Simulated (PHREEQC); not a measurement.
Part of a PHREEQC output (ion-association model, wateq4f.dat) (species under 1e-09 mol/kgw left out):

```
Initial solution 1.

-----------------------------Solution composition------------------------------

	Elements           Molality       Moles

	Cl                3.022e-01   3.022e-01
	Mg                1.200e-01   1.200e-01
	Ni                6.100e-03   6.100e-03

----------------------------Description of solution----------------------------

                                       pH  =   1.415      Charge balance
                                       pe  =   4.000
                        Activity of water  =   0.992
                 Ionic strength (mol/kgw)  =   4.252e-01
                       Mass of water (kg)  =   1.000e+00
                 Total alkalinity (eq/kg)  =  -5.000e-02
                       Temperature (°C)  =  25.00
                  Electrical balance (eq)  =   1.944e-14
 Percent error, 100*(Cat-|An|)/(Cat+|An|)  =   0.00
                               Iterations  =   8
                                  Total H  = 1.110624e+02
                                  Total O  = 5.550622e+01

----------------------------Distribution of species----------------------------

                                               Log       Log       Log    mole V
   Species          Molality    Activity  Molality  Activity     Gamma  cm³/mol

   H+              5.000e-02   3.849e-02    -1.301    -1.415    -0.114      0.00
   H2O             5.551e+01   9.919e-01     1.744    -0.004     0.000     18.07
Cl            3.022e-01
   Cl-             3.004e-01   1.968e-01    -0.522    -0.706    -0.184     (0)
   NiCl+           9.162e-04   6.695e-04    -3.038    -3.174    -0.136     (0)
   NiCl2           4.338e-04   4.784e-04    -3.363    -3.320     0.043     (0)
Mg            1.200e-01
   Mg+2            1.200e-01   3.577e-02    -0.921    -1.447    -0.526     (0)
Ni            6.100e-03
   Ni+2            4.750e-03   1.354e-03    -2.323    -2.868    -0.545     (0)
   NiCl+           9.162e-04   6.695e-04    -3.038    -3.174    -0.136     (0)
   NiCl2           4.338e-04   4.784e-04    -3.363    -3.320     0.043     (0)

------------------------------Saturation indices-------------------------------

  Phase               SI** log IAP   log K(298 K,   1 atm)

  Brucite         -15.46      1.38   16.84  Mg(OH)2
  Bunsenite       -12.49     -0.04   12.45  NiO
  H2(g)           -10.83    -13.98   -3.15  H2
  H2O(g)           -1.51     -0.00    1.51  H2O
  Ni(OH)2         -10.85     -0.05   10.80  Ni(OH)2
  O2(g)           -61.54    -64.43   -2.89  O2

**For a gas, SI = log10(fugacity). Fugacity = pressure * phi / 1 atm.
  For ideal gases, phi = 1.
```

Task: What share of the Ni does its main species hold, and what mean charge does dissolved Ni carry?

Result: Ni+2 holds 78 % of the Ni; over all its species the charge per Ni is 1.71.

Precipitation was switched off in this run. Complexes and solids missing from the database can't appear. Rows of some solids may be left out of the saturation table. The pe isn't typed and stays at its default of 4, so the indices of metals, sulfur and redox gases mean little.
